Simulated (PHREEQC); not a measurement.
Part of a PHREEQC output (ion-association model, phreeqc.dat) (species under 1e-09 mol/kgw left out):

```
Initial solution 1.

-----------------------------Solution composition------------------------------

	Elements           Molality       Moles

	Cd                2.100e-04   2.100e-04
	Cl                4.200e-04   4.200e-04
	F                 2.400e-03   2.400e-03
	Na                2.400e-03   2.400e-03

----------------------------Description of solution----------------------------

                                       pH  =   7.109      Charge balance
                                       pe  =   4.000
    Specific Conductance (µS/cm,  25°C)  = 290
                        Density (g/cm³)  =   0.99718
                               Volume (L)  =   1.00296
                        Activity of water  =   1.000
                 Ionic strength (mol/kgw)  =   3.005e-03
                       Mass of water (kg)  =   1.000e+00
                 Total alkalinity (eq/kg)  =  -5.076e-19
                       Temperature (°C)  =  25.00
                  Electrical balance (eq)  =   1.274e-16
 Percent error, 100*(Cat-|An|)/(Cat+|An|)  =   0.00
                               Iterations  =   4
                                  Total H  = 1.110124e+02
                                  Total O  = 5.550622e+01

----------------------------Distribution of species----------------------------

                                               Log       Log       Log    mole V
   Species          Molality    Activity  Molality  Activity     Gamma  cm³/mol

   OH-             1.382e-07   1.301e-07    -6.859    -6.886    -0.026     -4.08
   H+              8.223e-08   7.780e-08    -7.085    -7.109    -0.024      0.00
   H2O             5.551e+01   9.999e-01     1.744    -0.000     0.000     18.07
Cd            2.100e-04
   Cd+2            1.989e-04   1.565e-04    -3.701    -3.806    -0.104    -18.68
   CdCl+           6.180e-06   5.820e-06    -5.209    -5.235    -0.026      5.86
   CdF+            4.709e-06   4.435e-06    -5.327    -5.353    -0.026     (0)
   CdOH+           1.776e-07   1.673e-07    -6.751    -6.777    -0.026     (0)
   CdOHCl          3.088e-08   3.090e-08    -7.510    -7.510     0.000     (0)
   CdF2            2.506e-08   2.508e-08    -7.601    -7.601     0.000     (0)
   CdCl2           9.445e-09   9.452e-09    -8.025    -8.024     0.000     23.14
Cl            4.200e-04
   Cl-             4.138e-04   3.896e-04    -3.383    -3.409    -0.026     18.10
   CdCl+           6.180e-06   5.820e-06    -5.209    -5.235    -0.026      5.86
   CdOHCl          3.088e-08   3.090e-08    -7.510    -7.510     0.000     (0)
   CdCl2           9.445e-09   9.452e-09    -8.025    -8.024     0.000     23.14
F             2.400e-03
   F-              2.392e-03   2.251e-03    -2.621    -2.648    -0.026     -1.29
   CdF+            4.709e-06   4.435e-06    -5.327    -5.353    -0.026     (0)
   NaF             2.925e-06   2.927e-06    -5.534    -5.534     0.000      7.26
   HF              2.625e-07   2.627e-07    -6.581    -6.581     0.000     12.50
   CdF2            2.506e-08   2.508e-08    -7.601    -7.601     0.000     (0)
   HF2-            2.410e-09   2.269e-09    -8.618    -8.644    -0.026     22.08
Na            2.400e-03
   Na+             2.397e-03   2.259e-03    -2.620    -2.646    -0.026     -1.44
   NaF             2.925e-06   2.927e-06    -5.534    -5.534     0.000      7.26

------------------------------Saturation indices-------------------------------

  Phase               SI** log IAP   log K(298 K,   1 atm)

  Cd(OH)2          -3.24     10.41   13.65  Cd(OH)2
  H2(g)           -22.27    -25.37   -3.10  H2
  H2O(g)           -1.50     -0.00    1.50  H2O
  Halite           -7.63     -6.06    1.57  NaCl
  O2(g)           -38.75    -41.64   -2.89  O2

**For a gas, SI = log10(fugacity). Fugacity = pressure * phi / 1 atm.
  For ideal gases, phi = 1.
```

Question: What share of the Cd does its main species hold, and what mean charge does dissolved Cd carry?

Answer: Cd+2 holds 95 % of the Cd; over all its species the charge per Cd is 1.95.

Precipitation was switched off in this run. Rows of some solids may be left out of the saturation table. The pe isn't typed and stays at its default of 4, so the indices of metals, sulfur and redox gases mean little.
